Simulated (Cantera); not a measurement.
**Stirred combustor or abatement burner**

A perfectly stirred reactor is fed with 5.24 % C2H4, 19.9 % O2, 74.9 % N2, equivalence ratio 0.79, at 1100000 Pa; it is adiabatic with a 400 K inlet, and is followed from long to short residence time, starting on the burning branch (τ in s: 0.23, 0.082, 0.03, 0.011, 0.0039, 0.0014, 0.00051, 0.00018, 6.6e-05).

Model: GRI-Mech 3.0 (53 species, 325 reactions), integrated in Cantera. GRI-Mech 3.0 was tuned for natural gas; its chemistry of ethylene as a main component is partial and can be far from experiment.

```tsv
τ (s)	T (K)	x C2H4	x O2	x H	x C2H	x H2O
0.23	2233	1.31e-7	0.0398	3.09e-5	7.02e-10	0.103
0.082	2235	3.60e-7	0.0404	3.22e-5	1.93e-9	0.103
0.030	2237	9.52e-7	0.0411	3.46e-5	5.11e-9	0.103
0.011	2236	2.46e-6	0.0416	4.03e-5	1.32e-8	0.103
0.0039	2232	6.26e-6	0.0420	5.56e-5	3.29e-8	0.103
0.0014	2220	1.44e-5	0.0427	9.63e-5	7.31e-8	0.102
0.00051	2197	3.03e-5	0.0437	0.000197	1.43e-7	0.101
0.00018	2156	6.24e-5	0.0457	0.000434	2.58e-7	0.1000
6.6e-5	2093	0.000128	0.0490	0.000883	4.18e-7	0.0980
```
x: mole fraction; the columns are a selection and need not sum to one.
